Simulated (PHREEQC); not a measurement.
0.018 g of hydrous ferric oxide (600 m²/g; 0.2 weak and 0.005 strong sites per Fe, Dzombak-Morel constants, diffuse double layer) in 1 kg of water with 0.01 mol/kgw of an inert sodium salt and 2.2e-05 mol CuCl2, 3.1e-06 mol H3BO3 and 5.3e-07 mol NaH2PO4, at 25 °C; the pH is set by adding NaOH or the inert anion's acid. Oxygen is held at 0.21 atm. The system is closed to CO2. No solid was allowed to form.

The series has 17 steps of pH, from 4 to 10.

Model: ion-association model, wateq4f.dat, run in PHREEQC.

Question: Near which pH is half of the Cu sorbed, and on which side is more sorbed?

Answer: Near pH 6.3, with more sorbed at higher pH.

Question: Near which pH is half of the P sorbed, and on which side is more sorbed?

Answer: Near pH 9.2, with more sorbed at lower pH.

Question: At which pH does the surface charge pass through zero?

Answer: Near pH 9.0.

Along this series the solution becomes supersaturated in solids that the run did not let form, among them Tenorite. H3PO4, which wateq4f.dat lacks, is added to it with the constant of phreeqc.dat. The database has no phosphate complexes of Cu. The database's constant for dissolved Cu(OH)2 is higher than later reviews accept.
